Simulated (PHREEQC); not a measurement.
Part of a PHREEQC output (ion-association model, wateq4f.dat) (species under 1e-09 mol/kgw left out):

```
Initial solution 1.

-----------------------------Solution composition------------------------------

	Elements           Molality       Moles

	C(4)              5.200e-03   5.200e-03
	K                 3.600e-02   3.600e-02
	Li                1.400e-02   1.400e-02
	N(5)              1.400e-02   1.400e-02
	Na                1.040e-02   1.040e-02
	Si                7.400e-04   7.400e-04

----------------------------Description of solution----------------------------

                                       pH  =  12.445      Charge balance
                                       pe  =   4.000
                        Activity of water  =   0.998
                 Ionic strength (mol/kgw)  =   6.499e-02
                       Mass of water (kg)  =   1.000e+00
                 Total alkalinity (eq/kg)  =   4.640e-02
                       Total CO2 (mol/kg)  =   5.200e-03
                       Temperature (°C)  =  25.00
                  Electrical balance (eq)  =  -5.551e-17
 Percent error, 100*(Cat-|An|)/(Cat+|An|)  =  -0.00
                               Iterations  =  10
                                  Total H  = 1.110496e+02
                                  Total O  = 5.560187e+01

----------------------------Distribution of species----------------------------

                                               Log       Log       Log    mole V
   Species          Molality    Activity  Molality  Activity     Gamma  cm³/mol

   OH-             3.509e-02   2.784e-02    -1.455    -1.555    -0.101     (0)
   H2O             5.551e+01   9.980e-01     1.744    -0.001     0.000     18.07
C(4)          5.200e-03
   CO3-2           4.791e-03   2.100e-03    -2.320    -2.678    -0.358     (0)
   NaCO3-          3.889e-04   3.164e-04    -3.410    -3.500    -0.090     (0)
   HCO3-           1.976e-05   1.607e-05    -4.704    -4.794    -0.090     (0)
   NaHCO3          7.204e-08   7.313e-08    -7.142    -7.136     0.006     (0)
K             3.600e-02
   K+              3.600e-02   2.862e-02    -1.444    -1.543    -0.100     (0)
Li            1.400e-02
   Li+             1.400e-02   1.147e-02    -1.854    -1.940    -0.087     (0)
N(5)          1.400e-02
   NO3-            1.400e-02   1.102e-02    -1.854    -1.958    -0.104     (0)
Na            1.040e-02
   Na+             1.001e-02   8.090e-03    -2.000    -2.092    -0.093     (0)
   NaCO3-          3.889e-04   3.164e-04    -3.410    -3.500    -0.090     (0)
   NaHCO3          7.204e-08   7.313e-08    -7.142    -7.136     0.006     (0)
Si            7.400e-04
   H3SiO4-         5.492e-04   4.389e-04    -3.260    -3.358    -0.097     (0)
   H2SiO4-2        1.897e-04   8.318e-05    -3.722    -4.080    -0.358     (0)
   H4SiO4          1.052e-06   1.068e-06    -5.978    -5.971     0.006     (0)

------------------------------Saturation indices-------------------------------

  Phase               SI** log IAP   log K(298 K,   1 atm)

  Chalcedony       -2.42     -5.97   -3.55  SiO2
  CO2(g)           -9.42    -10.89   -1.47  CO2
  Cristobalite     -2.38     -5.97   -3.59  SiO2
  H2(g)           -32.89    -36.04   -3.15  H2
  H2O(g)           -1.51     -0.00    1.51  H2O
  Nahcolite        -6.34     -6.89   -0.55  NaHCO3
  Natron           -5.56     -6.87   -1.31  Na2CO3:10H2O
  O2(g)           -17.41    -20.30   -2.89  O2
  Quartz           -1.99     -5.97   -3.98  SiO2
  Silicagel        -2.95     -5.97   -3.02  SiO2
  SiO2(a)          -3.26     -5.97   -2.71  SiO2
  Thermonatrite    -6.99     -6.86    0.12  Na2CO3:H2O
  Trona           -12.95    -13.75   -0.80  NaHCO3:Na2CO3:2H2O

**For a gas, SI = log10(fugacity). Fugacity = pressure * phi / 1 atm.
  For ideal gases, phi = 1.
```

**Question.** What share of the Na does its main species hold, and what mean charge does dissolved Na carry?

**Answer.** Na+ holds 96 % of the Na; over all its species the charge per Na is 0.93.

Precipitation was switched off in this run. Species that the database lacks are ignored. Rows of some solids may be left out of the saturation table. The pe isn't typed and stays at its default of 4, so the indices of metals, sulfur and redox gases mean little.
